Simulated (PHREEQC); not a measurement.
Part of a PHREEQC output (ion-association model, wateq4f.dat) (species under 1e-09 mol/kgw left out):

```
Initial solution 1.

-----------------------------Solution composition------------------------------

	Elements           Molality       Moles

	B                 1.100e-02   1.100e-02
	Cl                2.200e-01   2.200e-01
	Cu(2)             1.100e-01   1.100e-01
	F                 4.400e-02   4.400e-02

----------------------------Description of solution----------------------------

                                       pH  =   2.080      Charge balance
                                       pe  =   4.000
                        Activity of water  =   0.994
                 Ionic strength (mol/kgw)  =   3.085e-01
                       Mass of water (kg)  =   1.000e+00
                 Total alkalinity (eq/kg)  =  -4.400e-02
                       Temperature (°C)  =  25.00
                  Electrical balance (eq)  =   8.714e-12
 Percent error, 100*(Cat-|An|)/(Cat+|An|)  =   0.00
                               Iterations  =   9
                                  Total H  = 1.110332e+02
                                  Total O  = 5.551108e+01

----------------------------Distribution of species----------------------------

                                               Log       Log       Log    mole V
   Species          Molality    Activity  Molality  Activity     Gamma  cm³/mol

   H+              1.064e-02   8.311e-03    -1.973    -2.080    -0.107      0.00
   H2O             5.551e+01   9.942e-01     1.744    -0.003     0.000     18.07
B             1.100e-02
   BF4-            8.929e-03   5.705e-03    -2.049    -2.244    -0.195     (0)
   H3BO3           1.319e-03   1.416e-03    -2.880    -2.849     0.031     (0)
   BF3OH-          6.011e-04   3.841e-04    -3.221    -3.416    -0.195     (0)
   BF2(OH)2-       1.503e-04   9.606e-05    -3.823    -4.017    -0.195     (0)
   BF(OH)3-        3.848e-07   2.459e-07    -6.415    -6.609    -0.195     (0)
Cl            2.200e-01
   Cl-             2.039e-01   1.384e-01    -0.691    -0.859    -0.168     (0)
   CuCl+           1.473e-02   1.011e-02    -1.832    -1.995    -0.164     (0)
   CuCl2           6.995e-04   7.510e-04    -3.155    -3.124     0.031     (0)
   CuCl3-          5.376e-07   3.687e-07    -6.270    -6.433    -0.164     (0)
   CuCl4-2         1.001e-09   2.558e-10    -9.000    -9.592    -0.593     (0)
Cu(2)         1.100e-01
   Cu+2            9.427e-02   2.713e-02    -1.026    -1.567    -0.541     (0)
   CuCl+           1.473e-02   1.011e-02    -1.832    -1.995    -0.164     (0)
   CuCl2           6.995e-04   7.510e-04    -3.155    -3.124     0.031     (0)
   CuF+            2.938e-04   2.153e-04    -3.532    -3.667    -0.135     (0)
   CuCl3-          5.376e-07   3.687e-07    -6.270    -6.433    -0.164     (0)
   CuOH+           4.732e-08   3.245e-08    -7.325    -7.489    -0.164     (0)
   Cu2(OH)2+2      1.597e-09   4.609e-10    -8.797    -9.336    -0.540     (0)
   CuCl4-2         1.001e-09   2.558e-10    -9.000    -9.592    -0.593     (0)
F             4.400e-02
   BF4-            8.929e-03   5.705e-03    -2.049    -2.244    -0.195     (0)
   HF              5.064e-03   5.437e-03    -2.296    -2.265     0.031     (0)
   F-              6.495e-04   4.362e-04    -3.187    -3.360    -0.173     (0)
   BF3OH-          6.011e-04   3.841e-04    -3.221    -3.416    -0.195     (0)
   CuF+            2.938e-04   2.153e-04    -3.532    -3.667    -0.135     (0)
   BF2(OH)2-       1.503e-04   9.606e-05    -3.823    -4.017    -0.195     (0)
   H2F2            7.175e-05   7.703e-05    -4.144    -4.113     0.031     (0)
   HF2-            1.355e-05   9.100e-06    -4.868    -5.041    -0.173     (0)
   BF(OH)3-        3.848e-07   2.459e-07    -6.415    -6.609    -0.195     (0)

------------------------------Saturation indices-------------------------------

  Phase               SI** log IAP   log K(298 K,   1 atm)

  Atacamite        -5.10      2.24    7.34  Cu2(OH)3Cl
  Cu(OH)2          -6.05      2.59    8.64  Cu(OH)2
  CuF2             -7.67     -8.29   -0.62  CuF2
  CuF2:2H2O        -3.74     -8.29   -4.55  CuF2:2H2O
  H2(g)           -12.16    -15.31   -3.15  H2
  H2O(g)           -1.51     -0.00    1.51  H2O
  Melanothallite   -7.01     -3.28    3.73  CuCl2
  O2(g)           -58.87    -61.76   -2.89  O2
  Tenorite         -5.03      2.59    7.62  CuO

**For a gas, SI = log10(fugacity). Fugacity = pressure * phi / 1 atm.
  For ideal gases, phi = 1.
```

**Question.** What share of the F does its main species hold, and what mean charge does dissolved F carry?

**Answer.** BF4- holds 81 % of the F; over all its species the charge per F is -0.23.

This is a speciation only: nothing precipitates in the calculation. Real BF4- forms and hydrolyses slowly; the run takes it at equilibrium. Rows of some solids may be left out of the saturation table. The pe isn't typed and stays at its default of 4, so the indices of metals, sulfur and redox gases mean little.
